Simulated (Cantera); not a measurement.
# Thermodynamics of carbon deposition, reforming and gasification, feed CH3OH + NH3 + H2

Charge: 1 mol CH3OH, 0.011 mol NH3, 2 mol H2, equilibrated at 2400 Pa.

Equilibrium computed with Cantera from the NASA thermochemical tables; the gas is ideal and each condensed phase is pure. Candidate condensed phases: C, C6H6, C7H8, C8H18, H2O; 136 gas species. Rates play no part.

```tsv
T (K)	x H2	x CO	x H2O	x CH4	x N2	x CO2	n C(graphite)
973	0.798	0.196	0.00233	0.00196	0.00110	0.000925	0.00647
1023	0.798	0.198	0.00104	0.00115	0.00110	0.000336	0.00113
1073	0.799	0.199	0.000524	0.000665	0.00110	0.000141	0
1123	0.799	0.199	0.000304	0.000373	0.00110	6.92e-5	0
1173	0.800	0.199	0.000184	0.000219	0.00110	3.61e-5	0
1223	0.800	0.199	0.000117	0.000135	0.00109	1.99e-5	0
1273	0.800	0.199	7.68e-5	8.53e-5	0.00109	1.16e-5	0
1323	0.800	0.199	5.28e-5	5.54e-5	0.00109	7.08e-6	0
1373	0.800	0.199	3.80e-5	3.64e-5	0.00109	4.59e-6	0
1423	0.800	0.199	2.89e-5	2.39e-5	0.00109	3.18e-6	0
1473	0.800	0.199	2.33e-5	1.55e-5	0.00109	2.35e-6	0
1523	0.800	0.199	1.99e-5	9.87e-6	0.00109	1.85e-6	0
1573	0.800	0.199	1.79e-5	6.24e-6	0.00109	1.54e-6	0
```
x: gas mole fraction; n: condensed amount in mol.

From 973 K to 1023 K the condensed part is C(graphite). From 1073 K to 1573 K nothing is condensed. The main C-bearing gas is CO throughout.
